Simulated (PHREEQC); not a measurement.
A made-up water analysis in mmol/kgw, 25 °C, pH 3.17, pe 11.4:

```
constituent  mmol/kgw
-----------  --------
Na               78.4
K                7.65
Ca               21.2
Mg               4.99
Cl                 56
S(6)             45.7
Ba               0.02
Ni             0.0199
Zn               0.13
Cu(2)           0.427
Pb               2.23
Fe(3)           0.221
```

Valence states are taken as typed.

Model: ion-association model, wateq4f.dat, run in PHREEQC.

No solid was allowed to form.

Problem. Order these Ca species by the share of Ca that they hold, largest first: CaHSO4+, CaSO4, Ca+2.

Solution. Ca+2 (63 %), CaSO4 (37 %), CaHSO4+ (0.20 %)

Problem. Order these Zn species by the share of Zn that they hold, largest first: Zn+2, Zn(SO4)2-2, ZnSO4, ZnCl+.

Solution. Zn+2 (52 %), ZnSO4 (37 %), Zn(SO4)2-2 (8.8 %), ZnCl+ (2.6 %)

The pH is 3.17 and the ionic strength 0.165 mol/kgw. Saturation is exceeded, for instance for Barite, Anglesite; the values hold only as long as no solid forms.
